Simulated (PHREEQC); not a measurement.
Part of a PHREEQC output (ion-association model, wateq4f.dat) (species under 1e-09 mol/kgw left out):

```
Initial solution 1.

-----------------------------Solution composition------------------------------

	Elements           Molality       Moles

	Br                1.900e-01   1.900e-01
	Cl                4.320e-03   4.320e-03
	K                 3.500e-03   3.500e-03
	Ni                4.100e-04   4.100e-04

----------------------------Description of solution----------------------------

                                       pH  =   0.818      Charge balance
                                       pe  =   4.000
                        Activity of water  =   0.993
                 Ionic strength (mol/kgw)  =   1.946e-01
                       Mass of water (kg)  =   1.000e+00
                 Total alkalinity (eq/kg)  =  -1.900e-01
                       Temperature (°C)  =  20.00
                  Electrical balance (eq)  =   1.130e-10
 Percent error, 100*(Cat-|An|)/(Cat+|An|)  =   0.00
                               Iterations  =   7
                                  Total H  = 1.112024e+02
                                  Total O  = 5.550622e+01

----------------------------Distribution of species----------------------------

                                               Log       Log       Log    mole V
   Species          Molality    Activity  Molality  Activity     Gamma  cm³/mol

   H+              1.900e-01   1.520e-01    -0.721    -0.818    -0.097      0.00
   H2O             5.551e+01   9.934e-01     1.744    -0.003     0.000     18.05
Br            1.900e-01
   Br-             1.899e-01   1.423e-01    -0.721    -0.847    -0.125     (0)
   NiBr+           6.512e-05   4.880e-05    -4.186    -4.312    -0.125     (0)
Cl            4.320e-03
   Cl-             4.319e-03   3.091e-03    -2.365    -2.510    -0.145     (0)
   NiCl+           1.123e-06   8.418e-07    -5.949    -6.075    -0.125     (0)
   NiCl2           9.035e-09   9.449e-09    -8.044    -8.025     0.019     (0)
K             3.500e-03
   K+              3.500e-03   2.505e-03    -2.456    -2.601    -0.145     (0)
Ni            4.100e-04
   Ni+2            3.437e-04   1.084e-04    -3.464    -3.965    -0.501     (0)
   NiBr+           6.512e-05   4.880e-05    -4.186    -4.312    -0.125     (0)
   NiCl+           1.123e-06   8.418e-07    -5.949    -6.075    -0.125     (0)
   NiCl2           9.035e-09   9.449e-09    -8.044    -8.025     0.019     (0)

------------------------------Saturation indices-------------------------------

  Phase               SI** log IAP   log K(293 K,   1 atm)

  Bunsenite       -15.08     -2.33   12.75  NiO
  H2(g)            -9.64    -12.76   -3.13  H2
  H2O(g)           -1.64     -0.00    1.64  H2O
  Ni(OH)2         -12.75     -2.33   10.42  Ni(OH)2
  O2(g)           -65.64    -68.50   -2.85  O2

**For a gas, SI = log10(fugacity). Fugacity = pressure * phi / 1 atm.
  For ideal gases, phi = 1.
```

Question: What share of the Ni does its main species hold, and what mean charge does dissolved Ni carry?

Answer: Ni+2 holds 84 % of the Ni; over all its species the charge per Ni is 1.84.

This is a speciation only: nothing precipitates in the calculation. Rows of some solids may be left out of the saturation table. The pe isn't typed and stays at its default of 4, so the indices of metals, sulfur and redox gases mean little.
